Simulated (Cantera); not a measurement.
**Adiabatic ignition**

An adiabatic, constant-pressure homogeneous reactor starts with 4.85 % C2H4, 19.9 % O2, 75.2 % N2, at 1525 K and 26000 Pa.

Model: GRI-Mech 3.0 (53 species, 325 reactions), integrated in Cantera. GRI-Mech 3.0 was tuned for natural gas; its chemistry of ethylene as a main component is partial and can be far from experiment.

| t (s) | T (K) | x C2H4 | x O2 | x CO2 | x H2O | x NO |
|---|---|---|---|---|---|---|
| 2.00e-6 | 1525 | 0.0485 | 0.199 | <1e-12 | 5.01e-11 | <1e-12 |
| 6.93e-6 | 1525 | 0.0485 | 0.199 | <1e-12 | 1.80e-9 | <1e-12 |
| 2.40e-5 | 1525 | 0.0485 | 0.199 | 2.77e-11 | 8.61e-8 | <1e-12 |
| 8.32e-5 | 1529 | 0.0469 | 0.198 | 1.07e-5 | 0.000470 | 2.38e-11 |
| 0.000288 | 2307 | <1e-12 | 0.0650 | 0.0472 | 0.0616 | 7.15e-5 |
| 0.001000 | 2424 | <1e-12 | 0.0640 | 0.0510 | 0.0663 | 0.000491 |
| 0.00346 | 2587 | <1e-12 | 0.0614 | 0.0582 | 0.0731 | 0.00291 |
| 0.0120 | 2617 | <1e-12 | 0.0579 | 0.0604 | 0.0750 | 0.00985 |
| 0.0416 | 2614 | <1e-12 | 0.0562 | 0.0605 | 0.0752 | 0.0137 |
| 0.144 | 2614 | <1e-12 | 0.0561 | 0.0606 | 0.0752 | 0.0138 |
| 0.500 | 2614 | <1e-12 | 0.0561 | 0.0606 | 0.0752 | 0.0138 |
| 1.73 | 2614 | <1e-12 | 0.0561 | 0.0606 | 0.0752 | 0.0138 |
| 6.00 | 2614 | <1e-12 | 0.0561 | 0.0606 | 0.0752 | 0.0138 |
x: mole fraction; the columns are a selection and need not sum to one.

```yaml
time_of_steepest_temperature_rise: 0.123 ms
temperature at 6.00 s: 2614 K
equilibrium_temperature: 2614 K
x(C2H4) at 6.00 s: <1e-12 (gas-phase equilibrium <1e-12)
x(O2) at 6.00 s: 0.0561 (gas-phase equilibrium 0.0561)
x(CO2) at 6.00 s: 0.0606 (gas-phase equilibrium 0.0606)
```
